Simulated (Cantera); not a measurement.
Standard-state values (1 bar) from the NASA 1993 polynomials, evaluated with Cantera. Values are per mole of reaction as written; species without (g) are pure solids or liquids, kept so even where they would boil at 1 bar.

Mg + N2O(g) ⇌ MgO + N2(g)

```json
[
 {"T (K)": "300", "ΔH° (kJ)": "___", "ΔS° (J/K)": "___", "ΔG° (kJ)": "___", "log10 K": "___", "condensed phases": "Mg(s), MgO(s)"},
 {"T (K)": "1048", "ΔH° (kJ)": "-691.7", "ΔS° (J/K)": "-42.6", "ΔG° (kJ)": "-647.0", "log10 K": "32.25", "condensed phases": "Mg(l), MgO(s)"},
 {"T (K)": "1148", "ΔH° (kJ)": "-692.2", "ΔS° (J/K)": "-43.1", "ΔG° (kJ)": "-642.7", "log10 K": "29.24", "condensed phases": "Mg(l), MgO(s)"},
 {"T (K)": "1248", "ΔH° (kJ)": "___", "ΔS° (J/K)": "___", "ΔG° (kJ)": "___", "log10 K": "___", "condensed phases": "Mg(l), MgO(s)"},
 {"T (K)": "1348", "ΔH° (kJ)": "-693.3", "ΔS° (J/K)": "-44.0", "ΔG° (kJ)": "-634.0", "log10 K": "24.57", "condensed phases": "Mg(l), MgO(s)"},
 {"T (K)": "1448", "ΔH° (kJ)": "___", "ΔS° (J/K)": "___", "ΔG° (kJ)": "___", "log10 K": "___", "condensed phases": "Mg(l), MgO(s)"},
 {"T (K)": "1548", "ΔH° (kJ)": "-694.3", "ΔS° (J/K)": "-44.6", "ΔG° (kJ)": "-625.2", "log10 K": "21.09", "condensed phases": "Mg(l), MgO(s)"},
 {"T (K)": "1648", "ΔH° (kJ)": "-694.7", "ΔS° (J/K)": "-44.9", "ΔG° (kJ)": "-620.7", "log10 K": "19.67", "condensed phases": "Mg(l), MgO(s)"}
]
```

**Question.** What belongs in the gaps?

**Answer.** 
- 300, ΔH° (kJ): -682.8
- 300, ΔS° (J/K): -34.0
- 300, ΔG° (kJ): -672.7
- 300, log10 K: 117.12
- 1248, ΔH° (kJ): -692.8
- 1248, ΔS° (J/K): -43.6
- 1248, ΔG° (kJ): -638.4
- 1248, log10 K: 26.72
- 1448, ΔH° (kJ): -693.8
- 1448, ΔS° (J/K): -44.3
- 1448, ΔG° (kJ): -629.6
- 1448, log10 K: 22.71
